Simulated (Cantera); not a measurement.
An isothermal, constant-pressure homogeneous reactor starts with C₂H₆ : O₂ : N₂ = 0.0034 : 0.0096 : 1 (molar parts), at 1150 K and 11.0 bar.

Model: GRI-Mech 3.0 (53 species, 325 reactions), integrated in Cantera.

Task: Predict: x(O₂) at 10.0 s; x(CO₂) at 10.0 s.

Result: 
```json
{
  "x(O₂) at 10.0 s": "2.18e-7 (gas-phase equilibrium <1e-12)",
  "x(CO₂) at 10.0 s": "0.00315 (gas-phase equilibrium 0.00474)"
}
```
